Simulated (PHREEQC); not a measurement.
Part of a PHREEQC output (ion-association model, phreeqc.dat) (species under 1e-09 mol/kgw left out):

```
Initial solution 1.

-----------------------------Solution composition------------------------------

	Elements           Molality       Moles

	B                 3.900e-05   3.900e-05
	Cl                6.000e-02   6.000e-02
	Cu(2)             1.000e-03   1.000e-03

----------------------------Description of solution----------------------------

                                       pH  =   1.309      Charge balance
                                       pe  =   4.000
    Specific Conductance (µS/cm,  25°C)  = 21463
                        Density (g/cm³)  =   0.99822
                               Volume (L)  =   1.00404
                        Activity of water  =   0.998
                 Ionic strength (mol/kgw)  =   6.086e-02
                       Mass of water (kg)  =   1.000e+00
                 Total alkalinity (eq/kg)  =  -5.800e-02
                       Temperature (°C)  =  25.00
                  Electrical balance (eq)  =   2.756e-12
 Percent error, 100*(Cat-|An|)/(Cat+|An|)  =   0.00
                               Iterations  =   9
                                  Total H  = 1.110706e+02
                                  Total O  = 5.550633e+01

----------------------------Distribution of species----------------------------

                                               Log       Log       Log    mole V
   Species          Molality    Activity  Molality  Activity     Gamma  cm³/mol

   H+              5.800e-02   4.905e-02    -1.237    -1.309    -0.073      0.00
   H2O             5.551e+01   9.980e-01     1.744    -0.001     0.000     18.07
B             3.900e-05
   H3BO3           3.900e-05   3.955e-05    -4.409    -4.403     0.006     39.23
Cl            6.000e-02
   Cl-             5.993e-02   4.802e-02    -1.222    -1.319    -0.096     18.27
   CuCl+           6.860e-05   5.512e-05    -4.164    -4.259    -0.095      0.86
   CuCl2           1.402e-06   1.421e-06    -5.853    -5.847     0.006     31.02
Cu(2)         1.000e-03
   Cu+2            9.300e-04   4.264e-04    -3.032    -3.370    -0.339    -26.07
   CuCl+           6.860e-05   5.512e-05    -4.164    -4.259    -0.095      0.86
   CuCl2           1.402e-06   1.421e-06    -5.853    -5.847     0.006     31.02

------------------------------Saturation indices-------------------------------

  Phase               SI** log IAP   log K(298 K,   1 atm)

  H2(g)           -10.67    -13.77   -3.10  H2
  H2O(g)           -1.50     -0.00    1.50  H2O
  O2(g)           -61.95    -64.84   -2.89  O2

**For a gas, SI = log10(fugacity). Fugacity = pressure * phi / 1 atm.
  For ideal gases, phi = 1.
```

What share of the Cu does its main species hold, and what mean charge does dissolved Cu carry?

Cu+2 holds 93 % of the Cu; over all its species the charge per Cu is 1.93.

No solid was allowed to form. Rows of some solids may be left out of the saturation table. The pe isn't typed and stays at its default of 4, so the indices of metals, sulfur and redox gases mean little.
